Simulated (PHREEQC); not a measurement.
PHREEQC input (ion-association model, phreeqc.dat):

```
SOLUTION 1
  temp 90
  units mol/kgw
  pH 7 charge
  Cl 0.0106
  Pb 0.0053
  N(5) 0.12
END
```

Output (species under 1e-12 mol/kgw left out):

```
Initial solution 1.

-----------------------------Solution composition------------------------------

	Elements           Molality       Moles

	Cl                1.060e-02   1.060e-02
	N(5)              1.200e-01   1.200e-01
	Pb                5.300e-03   5.300e-03

----------------------------Description of solution----------------------------

                                       pH  =   1.021      Charge balance
                                       pe  =   4.000
    Specific Conductance (µS/cm,  90°C)  = 115933
                        Density (g/cm³)  =   0.97026
                               Volume (L)  =   1.03996
                        Activity of water  =   0.996
                 Ionic strength (mol/kgw)  =   1.309e-01
                       Mass of water (kg)  =   1.000e+00
                 Total alkalinity (eq/kg)  =  -1.200e-01
                       Temperature (°C)  =  90.00
                  Electrical balance (eq)  =   1.697e-11
 Percent error, 100*(Cat-|An|)/(Cat+|An|)  =   0.00
                               Iterations  =  10
                                  Total H  = 1.111324e+02
                                  Total O  = 5.586622e+01

----------------------------Distribution of species----------------------------

                                               Log       Log       Log    mole V
   Species          Molality    Activity  Molality  Activity     Gamma  cm³/mol

   H+              1.200e-01   9.522e-02    -0.921    -1.021    -0.100      0.00
   OH-             5.788e-12   4.117e-12   -11.237   -11.385    -0.148     -4.47
   H2O             5.551e+01   9.957e-01     1.744    -0.002     0.000     18.66
Cl            1.060e-02
   Cl-             9.460e-03   6.789e-03    -2.024    -2.168    -0.144     17.39
   PbCl+           1.134e-03   8.357e-04    -2.945    -3.078    -0.132      9.37
   PbCl2           3.220e-06   3.318e-06    -5.492    -5.479     0.013     37.74
   PbCl3-          3.374e-08   2.487e-08    -7.472    -7.604    -0.132     69.69
   PbCl4-2         4.129e-10   1.219e-10    -9.384    -9.914    -0.530    106.16
N(5)          1.200e-01
   NO3-            1.186e-01   8.310e-02    -0.926    -1.080    -0.155     32.77
   PbNO3+          1.373e-03   1.012e-03    -2.862    -2.995    -0.132     (0)
Pb            5.300e-03
   Pb+2            2.790e-03   8.235e-04    -2.554    -3.084    -0.530    -15.76
   PbNO3+          1.373e-03   1.012e-03    -2.862    -2.995    -0.132     (0)
   PbCl+           1.134e-03   8.357e-04    -2.945    -3.078    -0.132      9.37
   PbCl2           3.220e-06   3.318e-06    -5.492    -5.479     0.013     37.74
   PbCl3-          3.374e-08   2.487e-08    -7.472    -7.604    -0.132     69.69
   PbCl4-2         4.129e-10   1.219e-10    -9.384    -9.914    -0.530    106.16
   PbOH+           2.278e-10   1.679e-10    -9.642    -9.775    -0.132     (0)
   Pb2OH+3         4.819e-11   3.095e-12   -10.317   -11.509    -1.192     (0)

------------------------------Saturation indices-------------------------------

  Phase               SI** log IAP   log K(363 K,   1 atm)

  H2(g)           -10.31    -13.42   -3.12  H2
  H2O(g)           -0.17     -0.00    0.16  H2O
  O2(g)           -45.20    -48.31   -3.11  O2
  Pb(OH)2          -7.36     -1.05    6.31  Pb(OH)2

**For a gas, SI = log10(fugacity). Fugacity = pressure * phi / 1 atm.
  For ideal gases, phi = 1.
```

No solid was allowed to form. Away from 25 °C the constants follow the database's enthalpies or fits; those with neither stay at their 25 °C values. Rows of some solids may be left out of the saturation table. The pe isn't typed and stays at its default of 4, so the indices of metals, sulfur and redox gases mean little. Solids whose constants lack an enthalpy keep their 25 °C log K in the table.
